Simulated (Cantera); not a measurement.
An isothermal, constant-pressure homogeneous reactor starts with C₂H₆ : O₂ : N₂ = 0.018 : 0.0022 : 1 (molar parts), at 1025 K and 1.20 bar. Integrator tolerance rtol = 1e-08.

Cantera simulation using GRI-Mech 3.0 (53 species, 325 reactions); the numbers are that mechanism's predictions, not measurements. GRI-Mech 3.0 stops at C3 and has no aromatics, soot or wall deposition, so with more carbon than oxygen in the feed, carbon stays in small species such as C2H2 where larger ones or solid carbon would form.

Question: What does this change do: pressure from 1.20 bar to 2.10 bar?

Answer: 
```csv
quantity,before,after
x(C₂H₆) at 70.0 s,0.000429 (gas-phase equilibrium 1.54e-5),0.000695 (gas-phase equilibrium 2.19e-5)
x(O₂) at 70.0 s,<1e-12 (gas-phase equilibrium <1e-12),<1e-12 (gas-phase equilibrium <1e-12)
x(NO) at 70.0 s,3.23e-12 (gas-phase equilibrium <1e-12),2.81e-12 (gas-phase equilibrium <1e-12)
x(H₂O₂) at 70.0 s,<1e-12 (gas-phase equilibrium <1e-12),<1e-12 (gas-phase equilibrium <1e-12)
x(CH₄) at 70.0 s,0.00230 (gas-phase equilibrium 0.0199),0.00259 (gas-phase equilibrium 0.0208)
x(C₂H₂) at 70.0 s,0.00216 (gas-phase equilibrium 0.000643),0.00146 (gas-phase equilibrium 0.000510)
x(CH₂CO) at 70.0 s,6.64e-9 (gas-phase equilibrium 1.10e-9),5.56e-9 (gas-phase equilibrium 1.51e-9)
```

Question: What does this change do: C2H6 0.018 to 0.079 parts?

Answer: 
```
quantity                                              before                                     after
------------------  ----------------------------------------  ----------------------------------------
x(C₂H₆) at 70.0 s   0.000429 (gas-phase equilibrium 1.54e-5)  0.00543 (gas-phase equilibrium 0.000198)
x(O₂) at 70.0 s        <1e-12 (gas-phase equilibrium <1e-12)     <1e-12 (gas-phase equilibrium <1e-12)
x(NO) at 70.0 s      3.23e-12 (gas-phase equilibrium <1e-12)   3.03e-12 (gas-phase equilibrium <1e-12)
x(H₂O₂) at 70.0 s      <1e-12 (gas-phase equilibrium <1e-12)     <1e-12 (gas-phase equilibrium <1e-12)
x(CH₄) at 70.0 s      0.00230 (gas-phase equilibrium 0.0199)     0.0152 (gas-phase equilibrium 0.0803)
x(C₂H₂) at 70.0 s   0.00216 (gas-phase equilibrium 0.000643)   0.00297 (gas-phase equilibrium 0.00518)
x(CH₂CO) at 70.0 s   6.64e-9 (gas-phase equilibrium 1.10e-9)   3.46e-9 (gas-phase equilibrium 3.21e-9)
```
